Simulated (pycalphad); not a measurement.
Source of the numbers: pycalphad with the COST 507 light-alloy database (1999); pressure 1 atm. These are 1990s assessments: newer ones move some temperatures and phases.

### Question
How does the equilibrium phase assembly of Al-24.69Si-0.372C (wt.%) change on cooling from 1577 °C to 227 °C?

### Answer
```tsv
T (°C)	phases above	phases below
1167.9	AL4SIC4 + liquid	AL4SIC4 + CSI + liquid
1115.3	AL4SIC4 + CSI + liquid	CSI + liquid
744.9	CSI + liquid	CSI + diamond (Si) + liquid
612.2	CSI + diamond (Si) + liquid	AL4SIC4 + diamond (Si) + liquid
577.0	AL4SIC4 + diamond (Si) + liquid	AL4SIC4 + diamond (Si) + fcc
425 ± 1	AL4SIC4 + diamond (Si) + fcc	AL8SIC7 + diamond (Si) + fcc
```
Changes were sought between steps of 25 K, so a narrower field can be missed. At the top of the range, 1577 °C, the alloy is not yet fully liquid: it holds liquid + AL4SIC4.

Database names, with the compositions (at.%) that they take in these runs: AL4SIC4: Al 44 C 44 Si 11; CSI: Si 50 C 50; AL8SIC7: Al 50 C 44 Si 6.
